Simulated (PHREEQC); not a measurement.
PHREEQC input (ion-association model, phreeqc.dat):

```
SOLUTION 1
  temp 25
  units mol/kgw
  pH 7 charge
  Cl 0.01183
  Fe(3) 0.00015
  Cu(2) 0.00019
  C(4) 1 CO2(g) -3.4
END
```

Output (species under 1e-12 mol/kgw left out):

```
Initial solution 1.

-----------------------------Solution composition------------------------------

	Elements           Molality       Moles

	C(4)              1.351e-05   1.351e-05  Equilibrium with CO2(g)
	Cl                1.183e-02   1.183e-02
	Cu(2)             1.900e-04   1.900e-04
	Fe(3)             1.500e-04   1.500e-04

----------------------------Description of solution----------------------------

                                       pH  =   2.000      Charge balance
                                       pe  =   4.000
    Specific Conductance (µS/cm,  25°C)  = 4422
                        Density (g/cm³)  =   0.99729
                               Volume (L)  =   1.00318
                        Activity of water  =   1.000
                 Ionic strength (mol/kgw)  =   1.232e-02
                       Mass of water (kg)  =   1.000e+00
                 Total alkalinity (eq/kg)  =  -1.130e-02
                       Total CO2 (mol/kg)  =   1.351e-05
                       Temperature (°C)  =  25.00
                  Electrical balance (eq)  =   3.679e-12
 Percent error, 100*(Cat-|An|)/(Cat+|An|)  =   0.00
                               Iterations  =  21
                                  Total H  = 1.110235e+02
                                  Total O  = 5.550628e+01

----------------------------Distribution of species----------------------------

                                               Log       Log       Log    mole V
   Species          Molality    Activity  Molality  Activity     Gamma  cm³/mol

   H+              1.104e-02   1.001e-02    -1.957    -2.000    -0.043      0.00
   OH-             1.135e-12   1.011e-12   -11.945   -11.995    -0.050     -4.02
   H2O             5.551e+01   9.996e-01     1.744    -0.000     0.000     18.07
C(4)          1.351e-05
   CO2             1.351e-05   1.355e-05    -4.869    -4.868     0.001     34.43
   HCO3-           6.711e-10   6.018e-10    -9.173    -9.221    -0.047     24.78
   CuHCO3+         4.098e-11   3.660e-11   -10.387   -10.437    -0.049     (0)
   (CO2)2          3.359e-12   3.368e-12   -11.474   -11.473     0.001     68.87
Cl            1.183e-02
   Cl-             1.181e-02   1.053e-02    -1.928    -1.978    -0.050     18.15
   FeCl+2          1.871e-05   1.204e-05    -4.728    -4.919    -0.192     (0)
   CuCl+           3.852e-06   3.438e-06    -5.414    -5.464    -0.049      0.71
   FeCl2+          6.321e-07   5.661e-07    -6.199    -6.247    -0.048     (0)
   CuCl2           1.938e-08   1.944e-08    -7.713    -7.711     0.001     31.02
   FeCl3           5.942e-10   5.959e-10    -9.226    -9.225     0.001     (0)
Cu(2)         1.900e-04
   Cu+2            1.861e-04   1.213e-04    -3.730    -3.916    -0.186    -26.37
   CuCl+           3.852e-06   3.438e-06    -5.414    -5.464    -0.049      0.71
   CuCl2           1.938e-08   1.944e-08    -7.713    -7.711     0.001     31.02
   CuOH+           1.358e-10   1.212e-10    -9.867    -9.917    -0.049     (0)
   CuHCO3+         4.098e-11   3.660e-11   -10.387   -10.437    -0.049     (0)
Fe(3)         1.500e-04
   Fe+3            9.160e-05   3.787e-05    -4.038    -4.422    -0.384     (0)
   FeOH+2          3.796e-05   2.442e-05    -4.421    -4.612    -0.192     (0)
   FeCl+2          1.871e-05   1.204e-05    -4.728    -4.919    -0.192     (0)
   Fe(OH)2+        9.006e-07   8.077e-07    -6.045    -6.093    -0.047     (0)
   FeCl2+          6.321e-07   5.661e-07    -6.199    -6.247    -0.048     (0)
   Fe2(OH)2+4      9.788e-08   1.605e-08    -7.009    -7.795    -0.785     (0)
   FeCl3           5.942e-10   5.959e-10    -9.226    -9.225     0.001     (0)
   Fe3(OH)4+5      4.567e-11   2.708e-12   -10.340   -11.567    -1.227     (0)
   Fe(OH)3         1.036e-11   1.039e-11   -10.985   -10.983     0.001     (0)

------------------------------Saturation indices-------------------------------

  Phase               SI** log IAP   log K(298 K,   1 atm)

  CO2(g)           -3.40     -4.87   -1.47  CO2	 Pressure   0.0 atm, phi 1.000
  Fe(OH)3(a)       -3.31      1.58    4.89  Fe(OH)3
  Goethite          2.58      1.58   -1.00  FeOOH
  H2(g)           -12.05    -15.15   -3.10  H2
  H2O(g)           -1.50     -0.00    1.50  H2O
  Hematite          7.16      3.15   -4.01  Fe2O3
  O2(g)           -59.19    -62.08   -2.89  O2

**For a gas, SI = log10(fugacity). Fugacity = pressure * phi / 1 atm.
  For ideal gases, phi = 1.
```

This is a speciation only: nothing precipitates in the calculation. Saturation is exceeded, for instance for Hematite (slow to form), Goethite (slow to form); the values hold only as long as no solid forms. Complexes and solids missing from the database can't appear. Rows of some solids may be left out of the saturation table. The pe isn't typed and stays at its default of 4, so the indices of metals, sulfur and redox gases mean little.
